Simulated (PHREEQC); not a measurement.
# Spent oxide etchant: speciation

Dissolve 0.043 mol NH4HF2, 0.0034 mol H2SiF6, 0.00025 mol H3PO4 and 0.0025 mol HCl per kg of water at 36 °C. It is in equilibrium with CO2 at log p = -2 (atm). Otherwise closed; pH follows from the charge balance.

The numbers come from PHREEQC with the ion-association model, wateq4f.dat.

Each row changes one thing in this solution. Precipitation was switched off in this run.

```
case                                      pH  ionic strength (mol/kgw)  HF (mol/kgw)  F- (mol/kgw)  HF2- (mol/kgw)  H2F2 (mol/kgw)  SI of Quartz (SiO2)
--------------------------------------  ----  ------------------------  ------------  ------------  --------------  --------------  -------------------
as made                                 3.03                    0.0475        0.0406        0.0296         0.00500         0.00290                -6.89
H2SiF6 from 0.0034 to 0.017 mol/kgw     2.35                    0.0653        0.0595       0.00933         0.00232         0.00625                -5.88
diluted 2-fold with water                  …                    0.0242        0.0221        0.0162         0.00148        0.000852                -5.57
H3PO4 from 0.00025 to 0.000275 mol/kgw  3.03                    0.0475        0.0406        0.0295         0.00500         0.00290                -6.89
H3PO4 left out                          3.04                    0.0475        0.0404        0.0298               …         0.00288                -6.89
temperature from 36 to 65 °C            3.22                    0.0471        0.0440             …         0.00559         0.00109                -5.40
0.0096 mol/kgw NaCl added               3.02                    0.0570        0.0406        0.0295         0.00500         0.00290                -6.90
```

Q: Fill in the missing entries.

A: 
- diluted 2-fold with water, pH: 3.06
- H3PO4 left out, HF2- (mol/kgw): 0.00501
- temperature from 36 to 65 °C, F- (mol/kgw): 0.0286

wateq4f.dat counts part of the HF as a dimer, H2F2, which phreeqc.dat doesn't know; its constant is uncertain. H3PO4, which wateq4f.dat lacks, is added to it with the constant of phreeqc.dat. At this temperature some constants are extrapolated from 25 °C, and those without enthalpy data are left unchanged. SiF6-2 is the database's only silicon fluoride.
